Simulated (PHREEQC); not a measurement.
Part of a PHREEQC output (ion-association model, phreeqc.dat) (species under 1e-09 mol/kgw left out):

```
Initial solution 1.

-----------------------------Solution composition------------------------------

	Elements           Molality       Moles

	Cl                2.100e-04   2.100e-04
	Cu(2)             8.100e-02   8.100e-02
	Na                7.200e-05   7.200e-05
	S(6)              8.104e-02   8.104e-02

----------------------------Description of solution----------------------------

                                       pH  =   4.122      Charge balance
                                       pe  =   4.000
    Specific Conductance (µS/cm,  25°C)  = 7453
                        Density (g/cm³)  =   1.00986
                               Volume (L)  =   1.00305
                        Activity of water  =   0.998
                 Ionic strength (mol/kgw)  =   1.715e-01
                       Mass of water (kg)  =   1.000e+00
                 Total alkalinity (eq/kg)  =  -2.100e-04
                       Temperature (°C)  =  25.00
                  Electrical balance (eq)  =  -1.262e-10
 Percent error, 100*(Cat-|An|)/(Cat+|An|)  =  -0.00
                               Iterations  =  10
                                  Total H  = 1.110127e+02
                                  Total O  = 5.583037e+01

----------------------------Distribution of species----------------------------

                                               Log       Log       Log    mole V
   Species          Molality    Activity  Molality  Activity     Gamma  cm³/mol

   H+              9.400e-05   7.554e-05    -4.027    -4.122    -0.095      0.00
   H2O             5.551e+01   9.979e-01     1.744    -0.001     0.000     18.07
Cl            2.100e-04
   Cl-             2.020e-04   1.469e-04    -3.695    -3.833    -0.138     18.43
   CuCl+           7.954e-06   5.805e-06    -5.099    -5.236    -0.137      1.09
Cu(2)         8.100e-02
   Cu+2            4.286e-02   1.468e-02    -1.368    -1.833    -0.465    -25.80
   CuSO4           3.812e-02   3.966e-02    -1.419    -1.402     0.017     13.09
   CuCl+           7.954e-06   5.805e-06    -5.099    -5.236    -0.137      1.09
   Cu2(OH)2+2      5.117e-06   1.646e-06    -5.291    -5.783    -0.493     (0)
   CuOH+           2.658e-06   1.940e-06    -5.575    -5.712    -0.137     (0)
   Cu(OH)2         5.146e-08   5.354e-08    -7.288    -7.271     0.017     (0)
Na            7.200e-05
   Na+             6.752e-05   5.101e-05    -4.171    -4.292    -0.122     -0.97
   NaSO4-          4.477e-06   3.382e-06    -5.349    -5.471    -0.122     17.24
S(6)          8.104e-02
   SO4-2           4.278e-02   1.323e-02    -1.369    -1.878    -0.510     15.96
   CuSO4           3.812e-02   3.966e-02    -1.419    -1.402     0.017     13.09
   HSO4-           1.290e-04   9.715e-05    -3.889    -4.013    -0.123     40.62
   NaSO4-          4.477e-06   3.382e-06    -5.349    -5.471    -0.122     17.24

------------------------------Saturation indices-------------------------------

  Phase               SI** log IAP   log K(298 K,   1 atm)

  H2(g)           -16.29    -19.39   -3.10  H2
  H2O(g)           -1.50     -0.00    1.50  H2O
  Halite           -9.70     -8.13    1.57  NaCl
  O2(g)           -50.70    -53.59   -2.89  O2

**For a gas, SI = log10(fugacity). Fugacity = pressure * phi / 1 atm.
  For ideal gases, phi = 1.
```

**Question.** What share of the S does its main species hold, and what mean charge does dissolved S carry?

**Answer.** SO4-2 holds 53 % of the S; over all its species the charge per S is -1.06.

This is a speciation only: nothing precipitates in the calculation. Species that the database lacks are ignored. Rows of some solids may be left out of the saturation table. The pe isn't typed and stays at its default of 4, so the indices of metals, sulfur and redox gases mean little.
